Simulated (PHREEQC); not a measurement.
A made-up water analysis in mg/L, 10 °C, pH 3.66, pe 10.5: Na 253; K 0.342; Ca 262; Mg 25.8; Cl 179; S(6) as SO4 990; Ba 2.09; N(5) as NO3 2.89; Zn 1.35; Pb 1.92.

Valence states are taken as typed.

Computed with PHREEQC (ion-association model, phreeqc.dat).

This is a speciation only: nothing precipitates in the calculation.

Task: Order these S species by the share of S that they hold, largest first: NaSO4-, HSO4-, SO4-2, MgSO4, CaSO4.

Result: SO4-2 (78 %), CaSO4 (16 %), MgSO4 (2.6 %), NaSO4- (2.0 %), HSO4- (0.75 %)

The pH is 3.66 and the ionic strength 0.0358 mol/kgw. The solution is supersaturated, for example in Barite, so a real one may precipitate; this is no full list. Away from 25 °C the constants follow the database's enthalpies or fits; those with neither stay at their 25 °C values.
